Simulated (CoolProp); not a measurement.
A single-stage vapour-compression cycle with the fluid: evaporating at 269.15 K (dew point), condensing at 307.15 K (bubble point), superheat 2 K, subcooling 8 K, compressor efficiency 0.75, no pressure losses. The same conditions are run with several fluids, on thermodynamics alone (safety and materials aside).

Computed with CoolProp (reference Helmholtz-energy equation of state of each fluid (n-perfluorobutane: Gao 2022; R1123: Akasaka 2020; chloromethane (R40): Thol 2014; c-C4F8 (RC318): Platzer 1990; vinyl chloride: Thol 2022; chlorine: Thol 2021)). The equations of Platzer and Polt are older, rougher fits.

Q: Rank n-perfluorobutane, R1123, chloromethane (R40), c-C4F8 (RC318), vinyl chloride, chlorine by cooling COP, highest first.

A: vinyl chloride (4.87), chloromethane (R40) (4.77), chlorine (4.71), c-C4F8 (RC318) (4.55), n-perfluorobutane (4.35), R1123 (4.25)

```csv
fluid,pressure ratio,discharge temperature (K),refrigerating effect (kJ/kg),volumetric capacity (kJ/m³)
n-perfluorobutane,3.78,307.1,66.2,683
R1123,2.74,325.5,132,5550
chloromethane (R40),3.31,365.7,361,1930
c-C4F8 (RC318),3.76,307.1,85.1,869
vinyl chloride,3.43,346.9,303,1310
chlorine,3.05,381.2,240,2580
```

The compression ends wet for: n-perfluorobutane; c-C4F8 (RC318).
